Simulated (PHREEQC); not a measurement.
PHREEQC input (ion-association model, phreeqc.dat):

```
SOLUTION 1
  temp 20
  units mmol/kgw
  pH 7 charge
  Cl 59
  Sr 19
  Br 0.79
  K 0.79
  N(-3) 21
END
```

Output (species under 1e-10 mol/kgw left out):

```
Initial solution 1.

-----------------------------Solution composition------------------------------

	Elements           Molality       Moles

	Br                7.900e-04   7.900e-04
	Cl                5.900e-02   5.900e-02
	K                 7.900e-04   7.900e-04
	N(-3)             2.100e-02   2.100e-02
	Sr                1.900e-02   1.900e-02

----------------------------Description of solution----------------------------

                                       pH  =   5.639      Charge balance
                                       pe  =   4.000
    Specific Conductance (µS/cm,  20°C)  = 6105
                        Density (g/cm³)  =   1.00128
                               Volume (L)  =   1.00295
                        Activity of water  =   0.998
                 Ionic strength (mol/kgw)  =   7.879e-02
                       Mass of water (kg)  =   1.000e+00
                 Total alkalinity (eq/kg)  =   2.935e-18
                       Temperature (°C)  =  20.00
                  Electrical balance (eq)  =   1.273e-15
 Percent error, 100*(Cat-|An|)/(Cat+|An|)  =   0.00
                               Iterations  =   6
                                  Total H  = 1.110964e+02
                                  Total O  = 5.550622e+01

----------------------------Distribution of species----------------------------

                                               Log       Log       Log    mole V
   Species          Molality    Activity  Molality  Activity     Gamma  cm³/mol

   H+              2.744e-06   2.295e-06    -5.562    -5.639    -0.078      0.00
   OH-             3.813e-09   2.978e-09    -8.419    -8.526    -0.107     -4.02
   H2O             5.551e+01   9.983e-01     1.744    -0.001     0.000     18.05
Br            7.900e-04
   Br-             7.900e-04   6.115e-04    -3.102    -3.214    -0.111     24.52
Cl            5.900e-02
   Cl-             5.900e-02   4.632e-02    -1.229    -1.334    -0.105     18.13
K             7.900e-04
   K+              7.900e-04   6.186e-04    -3.102    -3.209    -0.106      9.04
N(-3)         2.100e-02
   NH4+            2.100e-02   1.610e-02    -1.678    -1.793    -0.115     17.98
   NH3             2.740e-06   2.790e-06    -5.562    -5.554     0.008     24.19
Sr            1.900e-02
   Sr+2            1.900e-02   8.046e-03    -1.721    -2.094    -0.373    -17.10
   SrOH+           2.246e-10   1.795e-10    -9.649    -9.746    -0.097     (0)

------------------------------Saturation indices-------------------------------

  Phase               SI** log IAP   log K(293 K,   1 atm)

  H2(g)           -19.32    -22.41   -3.09  H2
  H2O(g)           -1.63     -0.00    1.63  H2O
  NH3(g)           -7.46     -5.55    1.90  NH3
  O2(g)           -46.36    -49.21   -2.85  O2
  Sylvite          -5.42     -4.54    0.87  KCl

**For a gas, SI = log10(fugacity). Fugacity = pressure * phi / 1 atm.
  For ideal gases, phi = 1.
```

No solid was allowed to form. Rows of some solids may be left out of the saturation table. The pe isn't typed and stays at its default of 4, so the indices of metals, sulfur and redox gases mean little.
